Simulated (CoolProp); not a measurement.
The fluid at 362.05 K and 2.96 MPa expands adiabatically to 0.319 MPa with isentropic efficiency 0.7. The same conditions are run with several fluids, on thermodynamics alone (safety and materials aside).

Computed with CoolProp (reference Helmholtz-energy equation of state of each fluid (propane: Lemmon 2009; nitrogen: Span 2000; R1123: Akasaka 2020; ethylene: Smukala 2000; hydrogen sulfide: Lemmon 2006)).

```json
[
 {"fluid": "propane", "work (kJ/kg)": "74.0", "final temperature (K)": "…", "final phase": "gas", "final density (kg/m³)": "…"},
 {"fluid": "nitrogen", "work (kJ/kg)": "…", "final temperature (K)": "240.8", "final phase": "gas", "final density (kg/m³)": "…"},
 {"fluid": "R1123", "work (kJ/kg)": "43.8", "final temperature (K)": "288.9", "final phase": "gas", "final density (kg/m³)": "11.3"},
 {"fluid": "ethylene", "work (kJ/kg)": "…", "final temperature (K)": "264.8", "final phase": "gas", "final density (kg/m³)": "…"},
 {"fluid": "hydrogen sulfide", "work (kJ/kg)": "95.4", "final temperature (K)": "…", "final phase": "two-phase, vapour fraction 1.000", "final density (kg/m³)": "5.78"}
]
```

Task: What belongs in the gaps?

Result: 
- propane, final temperature (K): 282.3
- propane, final density (kg/m³): 6.40
- nitrogen, work (kJ/kg): 123
- nitrogen, final density (kg/m³): 4.48
- ethylene, work (kJ/kg): 126
- ethylene, final density (kg/m³): 4.17
- hydrogen sulfide, final temperature (K): 238.5
